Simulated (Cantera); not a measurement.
Input (Python, Cantera):

```python
import numpy as np
import cantera as ct

gas = ct.Solution("gri30.yaml")


def delay(T, t_max=10):
    gas.TPX = T, 890000, {'C2H4': 1, 'O2': 1.67, 'N2': 6.27}
    reactor = ct.IdealGasConstPressureReactor(gas, clone=False)
    net = ct.ReactorNet([reactor])
    net.rtol, net.atol = 1e-8, 1e-16
    while net.time < t_max:
        t_old, T_old = net.time, reactor.T
        net.step()
        if reactor.T > T + 400:  # ignition: a rise of 400 K
            return t_old + (T + 400 - T_old) / (reactor.T - T_old) * (net.time - t_old)
    return np.nan


taus = []
for T in [1000, 1100, 1200, 1300, 1400, 1500, 1600, 1700]:
    taus.append(delay(T))
    print(f"T0 = {T:6g} K   tau = {taus[-1]:.4e} s")
```

Output:

```
T0 =   1000 K   tau = 8.1664e-02 s
T0 =   1100 K   tau = 1.0630e-02 s
T0 =   1200 K   tau = 9.2419e-04 s
T0 =   1300 K   tau = 8.9273e-05 s
T0 =   1400 K   tau = 1.4914e-05 s
T0 =   1500 K   tau = 5.2591e-06 s
T0 =   1600 K   tau = 2.8715e-06 s
T0 =   1700 K   tau = 1.8888e-06 s
```

Computed with Cantera and GRI-Mech 3.0 (53 species, 325 reactions). GRI-Mech 3.0 was tuned for natural gas; its chemistry of ethylene as a main component is partial and can be far from experiment.
